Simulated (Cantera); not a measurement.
Predominance diagram of Fe at 1300 K against the partial pressures of O2 and H2O (log10, bar). Cantera with NASA thermochemical tables; ideal gases at 1 bar, condensed phases pure. Candidates: Fe(γ), FeO(s), Fe(OH)2(s), Fe(OH)3(s), Fe2O3(s), Fe3O4(s). Only these pure phases compete in this equilibrium. FeO: taken at fixed stoichiometry.

Task: Which phase is stable at these pairs, and which metal-bearing vapour leads over it? (-0.9, -7); (-16.2, -12.7); (-2.7, 1); (-8.1, -7); (-5.4, -11.6); (-8.1, 1); (-2.7, -13.9)

Result: 
| log p(O2) | log p(H2O) | phase | chief vapour | log p (bar) |
|---|---|---|---|---|
| -0.9 | -7 | Fe2O3(s) | FeO | -14.3 |
| -16.2 | -12.7 | Fe(γ) | Fe | -9.0 |
| -2.7 | 1 | Fe2O3(s) | Fe(OH)2 | -6.3 |
| -8.1 | -7 | Fe3O4(s) | FeO | -12.8 |
| -5.4 | -11.6 | Fe3O4(s) | FeO | -13.2 |
| -8.1 | 1 | Fe3O4(s) | Fe(OH)2 | -5.3 |
| -2.7 | -13.9 | Fe2O3(s) | FeO | -13.8 |
